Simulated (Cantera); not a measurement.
Cantera run:

```python
import numpy as np
import cantera as ct

gas_names = """
    H2O Li H2
""".split()
cond_names = """
    LiOH(s) LiOH(L)
""".split()


# ... load() reads the species with a 1 bar reference pressure and builds the phases ...
species = {s.name: s for s in load("nasa_gas.yaml", gas_names) + load("nasa_condensed.yaml", cond_names)}
# Each term lists the table entries of one substance; the one whose range holds T is used.
reactions = {
    '2 H2O(g) + 2 Li(g) = 2 LiOH + H2(g)':
        [(-2, ['H2O']), (-2, ['Li']), (2, ['LiOH(s)', 'LiOH(L)']), (1, ['H2'])],
}


def pick(names, T):
    return next(species[n] for n in names if species[n].thermo.min_temp <= T <= species[n].thermo.max_temp)


results = []
for label, terms in reactions.items():
    print(label)
    print("     T/K   dH/kJ  dS/(J/K)   dG/kJ   log10 K")
    for T in [350, 550, 750, 950, 1150, 1350, 1550, 1750, 1950, 2150, 2350]:
        used = [(nu, pick(names, T)) for nu, names in terms]
        dH = sum(nu * s.thermo.h(T) for nu, s in used) / 1e6
        dS = sum(nu * s.thermo.s(T) for nu, s in used) / 1e3
        dG = dH - T * dS / 1e3
        logK = -dG * 1e6 / (ct.gas_constant * T * np.log(10))
        results.append((label, T, dH, dS, dG, logK, [s.name for _, s in used]))
        print(f"{T:8g} {dH:8.1f} {dS:8.1f} {dG:8.1f} {logK:8.2f}")
```

Result:

```
2 H2O(g) + 2 Li(g) = 2 LiOH + H2(g)
     T/K   dH/kJ  dS/(J/K)   dG/kJ   log10 K
     350   -803.6   -434.8   -651.4    97.21
     550   -795.6   -417.2   -566.2    53.77
     750   -742.9   -344.1   -484.8    33.76
     950   -726.1   -324.3   -418.0    22.98
    1150   -710.3   -309.2   -354.7    16.11
    1350   -695.3   -297.2   -294.1    11.38
    1550   -681.1   -287.4   -235.7     7.94
    1750   -667.5   -279.1   -179.1     5.34
    1950   -654.4   -272.0   -124.0     3.32
    2150   -641.9   -265.9    -70.2     1.71
    2350   -629.8   -260.5    -17.6     0.39
```

Source: NASA polynomial tables (part measured, part estimated), evaluated in Cantera. Condensed species are held in their standard states even where they would react or evaporate.
